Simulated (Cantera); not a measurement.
A closed system holds: 1 mol Si, 0.041 mol CO₂, 180 mol N₂, at 0.165 Torr.

Method: chemical equilibrium by Gibbs-energy minimisation in Cantera with the NASA 1993 tables (ideal gas, pure condensed phases). Candidate condensed phases: C, Si, SiC, SiO₂, Si₂N₂O, Si₃N₄; 34 gas species. Mutual solubility and eutectic melting of coexisting phases are not modelled. Kinetics and transport are ignored. All values below are at 1300 °C.

Base state: N₂ 0.999, SiO 0.000438, Si 0.000224, CO 1.90e-5 (mole fractions); condensed: SiC(s) + Si₃N₄(s).

Question: What changes in the equilibrium state with this change: Si replaced by SiC?

Answer: 
| species | before | after |
|---|---|---|
| N₂ | 0.999 | 1.000 |
| CO | 1.90e-5 | 0.000354 |
| SiO | 0.000438 | 0.000101 |
| Si | 0.000224 | 2.49e-5 |
| SiC(s), mol | 0.0375 | 0.977 |
| Si₃N₄(s), mol | 0.280 | 0 |
